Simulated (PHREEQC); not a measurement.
Synthetic water in mg/L, 70 °C, pH 6.67, pe 10.3: Na 2140; K 322; Ca 66.3; Mg 99.2; Cl 3960; S(6) as SO4 181; Alkalinity as HCO3 112; Ba 2.75; Cd 9.79; Sr 33.4; Si as SiO2 5.43; Zn 51.3; N(5) as NO3 1.68.

Valence states are taken as typed.

All values are PHREEQC results (ion-association model, phreeqc.dat), not measurements.

This is a speciation only: nothing precipitates in the calculation.

Q: Order these Mg species by the share of Mg that they hold, largest first: Mg+2, MgHCO3+, MgSO4.

A: Mg+2 (91 %), MgSO4 (7.8 %), MgHCO3+ (0.93 %)

Q: Order these Ba species by the share of Ba that they hold, largest first: Ba+2, BaHCO3+, BaSO4.

A: Ba+2 (93 %), BaSO4 (5.4 %), BaHCO3+ (1.9 %)

The pH is 6.67 and the ionic strength 0.123 mol/kgw. The solution is supersaturated, for example in Barite, Otavite, so a real one may precipitate; this is no full list. Away from 25 °C the constants follow the database's enthalpies or fits; those with neither stay at their 25 °C values.
